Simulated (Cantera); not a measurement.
## Equilibrium for silicon carbide growth: (CH3)2SiCl2 + C2H4 + H2

Charge: 1 mol (CH3)2SiCl2, 0.005 mol C2H4, a varied amount of H2, held at 0.170 bar.

Equilibrium computed with Cantera from the NASA thermochemical tables; the gas is ideal and each condensed phase is pure. Candidate condensed phases: C, C6H6, C7H8, C8H18, Si, SiC; 109 gas species. The feed counts by its element totals alone. The tables' values for SiCl3 are old estimates. Equilibrium is a limit: real reactors are often held back by kinetics, nucleation or transport.

Stable condensed phases:

```
T in °C \ n(H2) in mol
          24  37  56  84 130 190 290 430 650 980
   2175    A   A   A   B   C   C   C   C   C   C
   2025    A   A   A   A   A   B   B   B   C   C
   1875    A   A   A   A   A   A   B   B   B   B
   1725    A   A   A   A   A   A   A   A   B   B
   1575    A   A   A   A   A   A   A   A   A   A
   1425    A   A   A   A   A   A   A   A   A   A
   1275    A   A   A   A   A   A   A   A   A   A
   1125    A   A   A   A   A   A   A   A   A   A
    975    A   A   A   A   A   A   A   A   B   B
```

A: C + SiC; B: SiC; C: gas only.
